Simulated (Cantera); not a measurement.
What does this Cantera script print?

```python
import numpy as np
import cantera as ct

gas_names = """
    H H2 N NH NH2 NH3 N2 N2H2 N2H4 Ti
""".split()
cond_names = """
    Ti(a) Ti(b) Ti(L) TiN(s) TiN(L)
""".split()


def load(file, names, dense=False):
    # The tables refer to 1 bar. Condensed volumes are neglected.
    table = {s.name: s for s in ct.Species.list_from_file(file)}
    out = []
    for n in names:
        d = dict(table[n].input_data)
        d["thermo"] = dict(d["thermo"], **{"reference-pressure": 1e5})
        if dense:
            d["equation-of-state"] = {"model": "constant-volume", "density": "1e6 g/cm^3"}
        out.append(ct.Species.from_dict(d))
    return out


gas = ct.Solution(thermo="ideal-gas", species=load("nasa_gas.yaml", gas_names))
cond = {s.name: ct.Solution(thermo="fixed-stoichiometry", species=[s], name=s.name)
        for s in load("nasa_condensed.yaml", cond_names, dense=True)}
atoms = {
    'Ti': {'Ti': 1},
    'NH3': {'N': 1, 'H': 3},
    'H2': {'H': 2},
}
top_T = {}  # K; cautious upper limits of use, not melting points


def equilibrate(T, P, feed):
    n = {}
    for name, mol in feed.items():
        for a, k in atoms[name].items():
            n[a] = n.get(a, 0.0) + k * mol
    gas.TPX = T, P, n
    mass = sum(n.values()) * gas.mean_molecular_weight
    gas.equilibrate("TP")
    valid = [c for c in cond.values() if c.min_temp <= T <= top_T.get(c.name, c.max_temp)]
    mix = ct.Mixture([(gas, mass / gas.mean_molecular_weight)] + [(c, 0.0) for c in valid])
    mix.T, mix.P = T, P
    mix.equilibrate("TP", solver="vcs", rtol=1e-11, max_steps=5000)
    return mix


results = []
T = 1448.15  # K
P = 480  # Pa
for m in [0.13, 0.23, 0.34, 0.45, 0.56, 0.66, 0.77, 0.88, 0.99, 1.1, 1.2, 1.3, 1.4]:
    feed = {'Ti': 1, 'NH3': m, 'H2': 81}  # mol
    mix = equilibrate(T, P, feed)
    results.append((T, P, feed, dict(zip(mix.species_names, mix.species_moles))))

top = {s: max(r[3][s] / sum(r[3][g] for g in gas_names) for r in results) for s in gas_names}
cols = sorted((s for s in top if top[s] > 1e-05), key=lambda s: -top[s])[:7]
seen = [c for c in cond_names if any(r[3].get(c, 0) > 1e-12 for r in results)]
print("log10 of partial pressures in bar; condensed amounts in mol")
print(f"{'n(NH3)':>10s}" + "".join(f"{s[:9]:>10s}" for s in cols + seen))
for T, P, feed, n in results:
    ng = sum(n[g] for g in gas_names)
    print(f"{feed['NH3']:10.4g}" + "".join(f"{np.log10(max(n[s] / ng * P / 1e5, 1e-99)):10.3f}" for s in cols)
          + "".join(f"{n.get(c, 0):10.4g}" for c in seen))
```

Result:

```
log10 of partial pressures in bar; condensed amounts in mol
    n(NH3)        H2        N2         H     Ti(b)    TiN(s)
      0.13    -2.319   -14.485    -6.194      0.87      0.13
      0.23    -2.319   -14.485    -6.194      0.77      0.23
      0.34    -2.319   -14.485    -6.194      0.66      0.34
      0.45    -2.319   -14.485    -6.194      0.55      0.45
      0.56    -2.319   -14.485    -6.194      0.44      0.56
      0.66    -2.319   -14.485    -6.194      0.34      0.66
      0.77    -2.319   -14.485    -6.194      0.23      0.77
      0.88    -2.319   -14.485    -6.194      0.12      0.88
      0.99    -2.319   -14.485    -6.194  0.009995      0.99
       1.1    -2.319    -5.537    -6.194         0         1
       1.2    -2.319    -5.237    -6.194         0         1
       1.3    -2.320    -5.062    -6.194         0         1
       1.4    -2.320    -4.938    -6.194         0         1
```

These are equilibrium values from Cantera (NASA tables, ideal gas, pure condensed phases), not measurements of a reactor. Mutual solubility and eutectic melting of coexisting phases are not modelled. TiN: taken at fixed stoichiometry. Condensed phases not in the tables: Ti2N, N, O or C dissolved in the metal.
